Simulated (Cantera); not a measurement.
An adiabatic, constant-volume homogeneous reactor starts with C2H4 : O2 : N2 = 1 : 3.66 : 13.8 (molar parts), at 1750 K and 750 Torr. Integrator tolerance rtol = 1e-08.

Detailed kinetics in Cantera: GRI-Mech 3.0 (53 species, 325 reactions). GRI-Mech 3.0 was tuned for natural gas; its chemistry of ethylene as a main component is partial and can be far from experiment.

What does this change do: pressure from 750 Torr to 12000 Torr?


```
quantity                                                            before                                    after
---------------------------------  ---------------------------------------  ---------------------------------------
time of steepest temperature rise                                  14.7 µs                                  1.23 µs
temperature at 1.00 s                                               2976 K                                   3239 K
equilibrium temperature                                             2976 K                                   3239 K
x(C2H4) at 1.00 s                    <1e-12 (gas-phase equilibrium <1e-12)    <1e-12 (gas-phase equilibrium <1e-12)
x(O2) at 1.00 s                      0.0441 (gas-phase equilibrium 0.0441)    0.0381 (gas-phase equilibrium 0.0381)
x(HO2) at 1.00 s                   1.25e-5 (gas-phase equilibrium 1.25e-5)  3.79e-5 (gas-phase equilibrium 3.79e-5)
x(C2H6) at 1.00 s                    <1e-12 (gas-phase equilibrium <1e-12)    <1e-12 (gas-phase equilibrium <1e-12)
x(C2H) at 1.00 s                     <1e-12 (gas-phase equilibrium <1e-12)    <1e-12 (gas-phase equilibrium <1e-12)
x(CH3) at 1.00 s                     <1e-12 (gas-phase equilibrium <1e-12)    <1e-12 (gas-phase equilibrium <1e-12)
```
The pressure lies above the range GRI-Mech 3.0 was tuned for (to about 10 atm). Above 3000 K some thermodynamic fits are extrapolated.
